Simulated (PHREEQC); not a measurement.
**Hard or scaling water (model solution)**

Make-up at 25 °C: 0.0027 mol SrCl2, 0.0041 mol CO2 and 0.0033 mol MgSO4 per kg of water. Closed to the air; pH follows from the charge balance.

Equilibrium calculation in PHREEQC: Pitzer model, pitzer.dat.

Precipitation was switched off in this run.

Q: Predict the pH.

A: pH 4.39.

Q: In which forms is C present?

A: CO2 99 %, HCO3- 1.3 % of the C.

Examples of supersaturated solids here: Celestite. Others may be too. Species that the database lacks are ignored.
